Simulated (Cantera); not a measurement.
Input (Python, Cantera) and output of one run.

```python
import numpy as np
import cantera as ct

gas_names = [...]  # 123 gases of nasa_gas.yaml made of C, H, O, Si
cond_names = """
    C(gr) C6H6(L) C7H8(L) C8H18(L),n-octa H2O(s) H2O(L) Si(cr) Si(L) SiC(b) SiO2(Lqz) SiO2(hqz) SiO2(L)
""".split()


# ... load() reads the species with a 1 bar reference pressure and builds the phases ...
atoms = {
    'TEOS': {'Si': 1, 'C': 8, 'H': 20, 'O': 4},
    'O3': {'O': 3},
}
top_T = {'C(gr)': 4500, 'SiC(b)': 3050}  # K; cautious upper limits of use, not melting points


# ... equilibrate(T, P, feed) seeds the gas with the atoms and calls Mixture.equilibrate('TP', solver="vcs", rtol=1e-11, max_steps=5000) ...
results = []
P = 1400  # Pa
for T in [673, 723, 773, 823, 873, 923, 973, 1023, 1073, 1123]:
    for m in [0.58, 0.87, 1.3, 1.9, 2.9, 4.3, 6.4, 9.5]:
        feed = {'TEOS': 1, 'O3': m}  # mol
        mix = equilibrate(T, P, feed)
        results.append((T, P, feed, dict(zip(mix.species_names, mix.species_moles))))

for T, P, feed, n in results:
    print(f"{T:7g} {feed['O3']:10.4g}  " + (" + ".join(c for c in cond_names if n.get(c, 0) > 1e-12) or "gas only"))
```

Output:

```
    673       0.58  C(gr) + SiO2(Lqz)
    673       0.87  C(gr) + SiO2(Lqz)
    673        1.3  C(gr) + SiO2(Lqz)
    673        1.9  C(gr) + SiO2(Lqz)
    673        2.9  C(gr) + SiO2(Lqz)
    673        4.3  C(gr) + SiO2(Lqz)
    673        6.4  SiO2(Lqz)
    673        9.5  SiO2(Lqz)
    723       0.58  C(gr) + SiO2(Lqz)
    723       0.87  C(gr) + SiO2(Lqz)
    723        1.3  C(gr) + SiO2(Lqz)
    723        1.9  C(gr) + SiO2(Lqz)
    723        2.9  C(gr) + SiO2(Lqz)
    723        4.3  C(gr) + SiO2(Lqz)
    723        6.4  SiO2(Lqz)
    723        9.5  SiO2(Lqz)
    773       0.58  C(gr) + SiO2(Lqz)
    773       0.87  C(gr) + SiO2(Lqz)
    773        1.3  C(gr) + SiO2(Lqz)
    773        1.9  C(gr) + SiO2(Lqz)
    773        2.9  C(gr) + SiO2(Lqz)
    773        4.3  SiO2(Lqz)
    773        6.4  SiO2(Lqz)
    773        9.5  SiO2(Lqz)
    823       0.58  C(gr) + SiO2(Lqz)
    823       0.87  C(gr) + SiO2(Lqz)
    823        1.3  C(gr) + SiO2(Lqz)
    823        1.9  C(gr) + SiO2(Lqz)
    823        2.9  SiO2(Lqz)
    823        4.3  SiO2(Lqz)
    823        6.4  SiO2(Lqz)
    823        9.5  SiO2(Lqz)
    873       0.58  C(gr) + SiO2(hqz)
    873       0.87  C(gr) + SiO2(hqz)
    873        1.3  C(gr) + SiO2(hqz)
    873        1.9  C(gr) + SiO2(hqz)
    873        2.9  SiO2(hqz)
    873        4.3  SiO2(hqz)
    873        6.4  SiO2(hqz)
    873        9.5  SiO2(hqz)
    923       0.58  C(gr) + SiO2(hqz)
    923       0.87  C(gr) + SiO2(hqz)
    923        1.3  C(gr) + SiO2(hqz)
    923        1.9  C(gr) + SiO2(hqz)
    923        2.9  SiO2(hqz)
    923        4.3  SiO2(hqz)
    923        6.4  SiO2(hqz)
    923        9.5  SiO2(hqz)
    973       0.58  C(gr) + SiO2(hqz)
    973       0.87  C(gr) + SiO2(hqz)
    973        1.3  C(gr) + SiO2(hqz)
    973        1.9  C(gr) + SiO2(hqz)
    973        2.9  SiO2(hqz)
    973        4.3  SiO2(hqz)
    973        6.4  SiO2(hqz)
    973        9.5  SiO2(hqz)
   1023       0.58  C(gr) + SiO2(hqz)
   1023       0.87  C(gr) + SiO2(hqz)
   1023        1.3  C(gr) + SiO2(hqz)
   1023        1.9  C(gr) + SiO2(hqz)
   1023        2.9  SiO2(hqz)
   1023        4.3  SiO2(hqz)
   1023        6.4  SiO2(hqz)
   1023        9.5  SiO2(hqz)
   1073       0.58  C(gr) + SiO2(hqz)
   1073       0.87  C(gr) + SiO2(hqz)
   1073        1.3  C(gr) + SiO2(hqz)
   1073        1.9  C(gr) + SiO2(hqz)
   1073        2.9  SiO2(hqz)
   1073        4.3  SiO2(hqz)
   1073        6.4  SiO2(hqz)
   1073        9.5  SiO2(hqz)
   1123       0.58  C(gr) + SiO2(hqz)
   1123       0.87  C(gr) + SiO2(hqz)
   1123        1.3  C(gr) + SiO2(hqz)
   1123        1.9  C(gr) + SiO2(hqz)
   1123        2.9  SiO2(hqz)
   1123        4.3  SiO2(hqz)
   1123        6.4  SiO2(hqz)
   1123        9.5  SiO2(hqz)
```

Method: chemical equilibrium by Gibbs-energy minimisation in Cantera with the NASA 1993 tables (ideal gas, pure condensed phases). The feed counts by its element totals alone.
